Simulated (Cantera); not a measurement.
Input: 1 mol Pb, 0.17 mol NH₃, 1.5 mol CO, at 1073.15 K and 0.000170 bar.

Method: chemical equilibrium by Gibbs-energy minimisation in Cantera with the NASA 1993 tables (ideal gas, pure condensed phases). Equilibrium is a limit: real reactors are often held back by kinetics, nucleation or transport.

```csv
species,before,after
CO,0.528,0.527
Pb,0.352,0.352
H₂,0.0898,0.0880
H,3.23e-7,0.00329
N₂,0.0299,0.0299
```
Gas species are given as mole fractions.

Task: Name the change that produced these shifts.
(A) temperature from 1073.15 K to 923.15 K
(B) NH₃ from 0.17 to 1.3 mol
(C) temperature from 1073.15 K to 723.15 K
(D) temperature from 1073.15 K to 1698.15 K

Result: D, temperature from 1073.15 K to 1698.15 K
